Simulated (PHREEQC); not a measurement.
Part of a PHREEQC output (ion-association model, wateq4f.dat) (species under 1e-09 mol/kgw left out):

```
Initial solution 1.

-----------------------------Solution composition------------------------------

	Elements           Molality       Moles

	C(4)              3.264e-03   3.264e-03  Equilibrium with CO2(g)
	Cl                3.000e-03   3.000e-03
	K                 7.800e-03   7.800e-03
	Na                1.000e-01   1.000e-01
	S(6)              1.000e-01   1.000e-01

----------------------------Description of solution----------------------------

                                       pH  =   1.477      Charge balance
                                       pe  =   4.000
                        Activity of water  =   0.996
                 Ionic strength (mol/kgw)  =   1.833e-01
                       Mass of water (kg)  =   1.000e+00
                 Total alkalinity (eq/kg)  =  -9.520e-02
                       Total CO2 (mol/kg)  =   3.264e-03
                       Temperature (°C)  =  25.00
                  Electrical balance (eq)  =  -3.183e-10
 Percent error, 100*(Cat-|An|)/(Cat+|An|)  =  -0.00
                               Iterations  =  11
                                  Total H  = 1.111076e+02
                                  Total O  = 5.591274e+01

----------------------------Distribution of species----------------------------

                                               Log       Log       Log    mole V
   Species          Molality    Activity  Molality  Activity     Gamma  cm³/mol

   H+              4.167e-02   3.337e-02    -1.380    -1.477    -0.096      0.00
   H2O             5.551e+01   9.958e-01     1.744    -0.002     0.000     18.07
C(4)          3.264e-03
   CO2             3.264e-03   3.405e-03    -2.486    -2.468     0.018     (0)
   HCO3-           6.013e-08   4.518e-08    -7.221    -7.345    -0.124     (0)
   NaHCO3          1.718e-09   1.792e-09    -8.765    -8.747     0.018     (0)
Cl            3.000e-03
   Cl-             3.000e-03   2.155e-03    -2.523    -2.666    -0.144     (0)
K             7.800e-03
   K+              7.212e-03   5.182e-03    -2.142    -2.286    -0.144     (0)
   KSO4-           5.876e-04   4.415e-04    -3.231    -3.355    -0.124     (0)
Na            1.000e-01
   Na+             9.429e-02   7.055e-02    -1.026    -1.152    -0.126     (0)
   NaSO4-          5.706e-03   4.288e-03    -2.244    -2.368    -0.124     (0)
   NaHCO3          1.718e-09   1.792e-09    -8.765    -8.747     0.018     (0)
S(6)          1.000e-01
   HSO4-           5.353e-02   3.935e-02    -1.271    -1.405    -0.134     (0)
   SO4-2           4.017e-02   1.213e-02    -1.396    -1.916    -0.520     (0)
   NaSO4-          5.706e-03   4.288e-03    -2.244    -2.368    -0.124     (0)
   KSO4-           5.876e-04   4.415e-04    -3.231    -3.355    -0.124     (0)

------------------------------Saturation indices-------------------------------

  Phase               SI** log IAP   log K(298 K,   1 atm)

  CO2(g)           -1.00     -2.47   -1.47  CO2
  H2(g)           -10.95    -14.10   -3.15  H2
  H2O(g)           -1.51     -0.00    1.51  H2O
  Halite           -5.40     -3.82    1.58  NaCl
  Mirabilite       -3.12     -4.24   -1.11  Na2SO4:10H2O
  Nahcolite        -7.95     -8.50   -0.55  NaHCO3
  Natron          -17.21    -18.52   -1.31  Na2CO3:10H2O
  O2(g)           -61.28    -64.18   -2.89  O2
  Thenardite       -4.04     -4.22   -0.18  Na2SO4
  Thermonatrite   -18.63    -18.50    0.12  Na2CO3:H2O
  Trona           -26.21    -27.00   -0.80  NaHCO3:Na2CO3:2H2O

**For a gas, SI = log10(fugacity). Fugacity = pressure * phi / 1 atm.
  For ideal gases, phi = 1.
```

Task: What share of the K does its main species hold, and what mean charge does dissolved K carry?

Result: K+ holds 92 % of the K; over all its species the charge per K is 0.85.

Precipitation was switched off in this run. Species that the database lacks are ignored. Rows of some solids may be left out of the saturation table. The pe isn't typed and stays at its default of 4, so the indices of metals, sulfur and redox gases mean little.
